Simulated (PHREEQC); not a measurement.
Consider water at 50 °C with 18 mmol/kgw Cu(NO3)2, 130 mmol/kgw HBF4 and 18 mmol/kgw NaCl. Closed to the air; pH follows from the charge balance.

Equilibrium calculation in PHREEQC: ion-association model, wateq4f.dat.

Give the saturation index SI = log(IAP/K) of Halite (NaCl), CuF2:2H2O (CuF2:2H2O), before anything precipitates. Which could form?

Halite -5.43; CuF2:2H2O -5.51. All of them are undersaturated. (pH 1.00.)

Constants without temperature data keep their 25 °C values here. Real BF4- forms and hydrolyses slowly; the run takes it at equilibrium.
